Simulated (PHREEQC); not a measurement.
Predominance of Cd at 25 °C: total Cd 5e-05 mol/kgw, Cl 0.002, in an inert sodium salt; pH is set by adding NaOH or an inert acid, and the ionic strength runs from 0.016 to 0.55 mol/kgw over the map. No CO2 enters from the air. The second axis is log10 of total C(4) in mol/kgw; Cd is present as Cd, under 0.21 atm of O2. The run lets Cd(OH)2, Otavite, CdOHCl precipitate or redissolve, and no other solid.  Each point names the form that holds most of the Cd.

Equilibrium calculation in PHREEQC: ion-association model, wateq4f.dat.

```
log total C(4) | pH from 4 to 13 in steps of 0.56
    -1 | bbbaaaaaaaaaaaccc
 -1.33 | bbbaaaaaaaaaaaccc
 -1.67 | bbbbaaaaaaaaaaccc
    -2 | bbbbaaaaaaaaaaccc
 -2.33 | bbbbaaaaaaaaaaccc
 -2.67 | bbbbaaaaaaaaaaccc
    -3 | bbbbbaaaaaaaacccc
 -3.33 | bbbbbaaaaaaaacccc
 -3.67 | bbbbbbaaaaaaacccc
    -4 | bbbbbbaaaaaaccccc
 -4.33 | bbbbbbbaaaaaccccc
 -4.67 | bbbbbbbbbbccccccc
    -5 | bbbbbbbbbbccccccc
```

Key: a = Otavite (solid), b = Cd+2, c = Cd(OH)2 (solid).

Phases and species missing from the database can't appear, and slow reactions may keep a real system off this map.
